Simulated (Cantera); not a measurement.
A Cantera script and what it prints.

```python
import numpy as np
import cantera as ct

gas_names = """
    F2 SF6 Ca
""".split()
cond_names = """
    CaS(s) Ca(a) Ca(b) Ca(L) CaF2(a) CaF2(b) CaF2(L) S(cr1) S(cr2) S(L)
""".split()


def load(file, names, dense=False):
    # The tables refer to 1 bar. Condensed volumes are neglected.
    table = {s.name: s for s in ct.Species.list_from_file(file)}
    out = []
    for n in names:
        d = dict(table[n].input_data)
        d["thermo"] = dict(d["thermo"], **{"reference-pressure": 1e5})
        if dense:
            d["equation-of-state"] = {"model": "constant-volume", "density": "1e6 g/cm^3"}
        out.append(ct.Species.from_dict(d))
    return out


species = {s.name: s for s in load("nasa_gas.yaml", gas_names) + load("nasa_condensed.yaml", cond_names)}
# Each term lists the table entries of one substance; the one whose range holds T is used.
reactions = {
    '3 F2(g) + CaS = SF6(g) + Ca':
        [(-3, ['F2']), (-1, ['CaS(s)']), (1, ['SF6']), (1, ['Ca(a)', 'Ca(b)', 'Ca(L)'])],
    '3 CaF2 + S = SF6(g) + 3 Ca(g)':
        [(-3, ['CaF2(a)', 'CaF2(b)', 'CaF2(L)']), (-1, ['S(cr1)', 'S(cr2)', 'S(L)']), (1, ['SF6']), (3, ['Ca'])],
}


def pick(names, T):
    return next(species[n] for n in names if species[n].thermo.min_temp <= T <= species[n].thermo.max_temp)


results = []
for label, terms in reactions.items():
    print(label)
    print("     T/K   dH/kJ  dS/(J/K)   dG/kJ   log10 K")
    for T in [475, 550, 625, 700, 775, 850, 925, 1000, 1075]:
        used = [(nu, pick(names, T)) for nu, names in terms]
        dH = sum(nu * s.thermo.h(T) for nu, s in used) / 1e6
        dS = sum(nu * s.thermo.s(T) for nu, s in used) / 1e3
        dG = dH - T * dS / 1e3
        logK = -dG * 1e6 / (ct.gas_constant * T * np.log(10))
        results.append((label, T, dH, dS, dG, logK, [s.name for _, s in used]))
        print(f"{T:8g} {dH:8.1f} {dS:8.1f} {dG:8.1f} {logK:8.2f}")
```

It prints:

```
3 F2(g) + CaS = SF6(g) + Ca
     T/K   dH/kJ  dS/(J/K)   dG/kJ   log10 K
     475   -748.5   -334.4   -589.6    64.84
     550   -748.1   -333.7   -564.6    53.62
     625   -747.5   -332.6   -539.6    45.09
     700   -746.6   -331.2   -514.7    38.41
     775   -744.7   -328.7   -490.0    33.02
     850   -743.7   -327.5   -465.4    28.60
     925   -742.6   -326.2   -440.8    24.89
    1000   -741.4   -325.0   -416.4    21.75
    1075   -740.1   -323.8   -392.1    19.05
3 CaF2 + S = SF6(g) + 3 Ca(g)
     T/K   dH/kJ  dS/(J/K)   dG/kJ   log10 K
     475   2975.3    478.4   2748.0  -302.19
     550   2969.3    466.8   2712.6  -257.62
     625   2963.9    457.4   2678.0  -223.81
     700   2958.7    449.6   2644.0  -197.29
     775   2953.4    442.4   2610.5  -175.94
     850   2947.6    435.3   2577.6  -158.40
     925   2941.2    428.1   2545.2  -143.73
    1000   2934.5    421.1   2513.4  -131.28
    1075   2927.5    414.4   2482.0  -120.60
```

Standard-state values (1 bar) from the NASA 1993 polynomials, evaluated with Cantera. Condensed species are held in their standard states even where they would react or evaporate.
